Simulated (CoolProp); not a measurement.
A single-stage vapour-compression cycle with the fluid: evaporating at 228.15 K (dew point), condensing at 266.15 K (bubble point), superheat 2 K, subcooling 8 K, compressor efficiency 0.9, no pressure losses. The same conditions are run with several fluids, on thermodynamics alone (safety and materials aside).

Values from CoolProp's reference Helmholtz-energy equation of state of each fluid (R1234yf: Lemmon 2022; R13: Platzer 1990; hydrogen chloride: Thol 2018; R410A: Lemmon 2003; isobutene: Lemmon 2005; n-butane: Bücker 2006). The equations of Platzer and Polt are older, rougher fits. Blends and air are pseudo-pure fits.

```csv
fluid,cooling COP,pressure ratio,discharge temperature (K),refrigerating effect (kJ/kg),volumetric capacity (kJ/m³)
R1234yf,4.90,?,274.2,154,456
R13,4.49,3.26,?,99.3,3110
hydrogen chloride,4.51,3.37,331.4,?,4610
R410A,4.81,4.59,?,?,1260
isobutene,5.00,?,283.8,364,185
n-butane,5.01,6.19,279.5,359,?
```

Problem. Fill in the missing entries.

Solution. 
- R1234yf, pressure ratio: 5.11
- R13, discharge temperature (K): 282.9
- hydrogen chloride, refrigerating effect (kJ/kg): 342
- R410A, discharge temperature (K): 299.2
- R410A, refrigerating effect (kJ/kg): 227
- isobutene, pressure ratio: 5.92
- n-butane, volumetric capacity (kJ/m³): 140
